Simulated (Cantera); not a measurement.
What does this Cantera script print?

```python
import numpy as np
import cantera as ct

gas = ct.Solution("gri30.yaml")
gas.TPX = 550, 560000, {'C2H4': 1, 'O2': 3.8, 'N2': 16.3}
flame = ct.FreeFlame(gas, width=0.012)
flame.set_refine_criteria(ratio=3, slope=0.08, curve=0.16)
flame.transport_model = "mixture-averaged"
flame.solve(loglevel=0, auto=True)
z, T = flame.grid, flame.T
thick = (T[-1] - T[0]) / np.gradient(T, z).max()
show = ['C2H4', 'O2', 'H2O2', 'OH', 'CO', 'CH2CO']
print(f"laminar burning velocity  {flame.velocity[0] * 100:.3f} cm/s")
print(f"burnt temperature         {T[-1]:.1f} K")
print(f"thermal thickness         {thick * 1e3:.4f} mm")
print(f"grid points               {len(z)}")
z0 = z[flame.heat_release_rate.argmax()]
print(f"{'z/mm':>9s}{'T/K':>9s}{'u/(m/s)':>9s}" + "".join(f"{s:>11s}" for s in show))
rows = []
for k in (-3, -2, -1.5, -1, -0.5, -0.25, 0, 0.25, 0.5, 1, 2, 4, 8):
    zz = z0 + k * thick
    rows.append([k * thick, np.interp(zz, z, T), np.interp(zz, z, flame.velocity),
                 *(np.interp(zz, z, flame.X[gas.species_index(s)]) for s in show)])
    print(f"{rows[-1][0] * 1e3:9.3f}{rows[-1][1]:9.1f}{rows[-1][2]:9.3f}" + "".join(f"{x:11.3e}" for x in rows[-1][3:]))
```

Output:

```
laminar burning velocity  90.419 cm/s
burnt temperature         2215.1 K
thermal thickness         0.0719 mm
grid points               132
     z/mm      T/K  u/(m/s)       C2H4         O2       H2O2         OH         CO      CH2CO
   -0.216    550.2    0.905  4.738e-02  1.800e-01  2.329e-07  2.626e-12  6.714e-06  2.877e-08
   -0.144    551.2    0.907  4.735e-02  1.799e-01  1.346e-06  6.134e-11  3.882e-05  2.226e-07
   -0.108    555.4    0.915  4.726e-02  1.795e-01  6.525e-06  1.509e-09  1.892e-04  1.668e-06
   -0.072    584.6    0.965  4.663e-02  1.771e-01  4.330e-05  6.869e-08  1.303e-03  2.085e-05
   -0.036    828.4    1.380  3.890e-02  1.569e-01  2.946e-04  1.531e-05  1.202e-02  4.440e-04
   -0.018   1182.2    1.989  2.375e-02  1.258e-01  3.343e-04  2.484e-04  2.938e-02  1.647e-03
    0.000   1562.7    2.651  6.358e-03  8.934e-02  2.144e-05  1.311e-03  4.747e-02  2.106e-03
    0.018   1771.7    3.006  4.958e-04  6.675e-02  1.430e-06  3.284e-03  4.840e-02  6.062e-04
    0.036   1864.5    3.149  1.561e-05  5.662e-02  9.988e-07  4.736e-03  3.893e-02  6.830e-05
    0.072   1970.1    3.300  2.056e-08  4.845e-02  7.180e-07  5.614e-03  2.448e-02  6.833e-07
    0.144   2076.4    3.452  1.535e-13  4.284e-02  4.633e-07  5.341e-03  1.318e-02  1.700e-10
    0.287   2152.4    3.561  1.534e-19  3.975e-02  2.891e-07  4.165e-03  6.799e-03  4.677e-15
    0.575   2194.5    3.620  4.282e-25  3.819e-02  1.934e-07  2.987e-03  3.225e-03  1.912e-17
```

Detailed kinetics in Cantera: GRI-Mech 3.0 (53 species, 325 reactions). GRI-Mech 3.0 was tuned for natural gas; its chemistry of ethylene as a main component is partial and can be far from experiment. Burning velocities carry a grid error of a few per cent, more on coarse grids.
